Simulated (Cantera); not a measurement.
# Thermodynamics of silicon oxide and oxynitride deposition, feed Si2H6 + H2O + H2

Charge: 1 mol Si2H6, a varied amount of H2O, 9.3 mol H2, held at 90.0 Pa.

Method: chemical equilibrium by Gibbs-energy minimisation in Cantera with the NASA 1993 tables (ideal gas, pure condensed phases). Candidate condensed phases: H2O, Si, SiO2; 18 gas species. The feed counts by its element totals alone. The tables hold silica as quartz up to 1696 K and as liquid above; real silica turns to tridymite and cristobalite and melts near 1996 K. Rates play no part.

Stable condensed phases:

```
T in K \ n(H2O) in mol
         0.24 0.44 0.82  1.5  2.8  5.3  9.8   18
   2050     A    A    B    B    B    B    B    B
   2000     A    A    A    B    B    B    B    B
   1950     A    A    A    A    B    B    C    C
   1900     A    A    A    A    B    C    C    C
   1850     A    A    A    A    C    C    C    C
   1800     A    A    A    A    C    C    C    C
   1750     A    A    A    A    C    C    C    C
   1700     A    A    A    A    C    C    C    C
   1650     A    A    A    A    C    C    C    C
   1600     A    A    A    A    C    C    C    C
   1550     A    A    A    A    C    C    C    C
```

A: Si; B: gas only; C: SiO2.
